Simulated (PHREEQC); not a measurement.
0.034 mol of Quartz (SiO2) reacts with 1 kg of water holding 17 mmol/kgw CO2 at 25 °C by the database's rate law, with 60 m² per mol, salt factor 1. O2 is buffered at 0.21 atm. CO2 is held at log p = -2.5 (atm). Nothing may precipitate in this run.

Base run: PHREEQC, ion-association model, phreeqc.dat. Each further column changes one thing. The table gives dissolved Si (mol/kgw).

```csv
time (s),base,surface area ten times larger,temperature from 25 to 40 °C
1.88e7,7.74e-7,7.49e-6,4.36e-6
3.75e7,1.54e-6,1.44e-5,8.62e-6
5.62e7,2.30e-6,2.09e-5,1.28e-5
9.38e7,3.81e-6,3.24e-5,2.07e-5
1.12e8,4.56e-6,3.76e-5,2.46e-5
1.31e8,5.30e-6,4.24e-5,2.83e-5
1.69e8,6.76e-6,5.10e-5,3.55e-5
1.88e8,7.48e-6,5.48e-5,3.89e-5
2.06e8,8.20e-6,5.84e-5,4.23e-5
2.25e8,8.92e-6,6.17e-5,4.55e-5
2.44e8,9.63e-6,6.48e-5,4.87e-5
2.81e8,1.10e-5,7.02e-5,5.49e-5
3.00e8,1.17e-5,7.27e-5,5.78e-5
```

 Constants without temperature data keep their 25 °C values here.
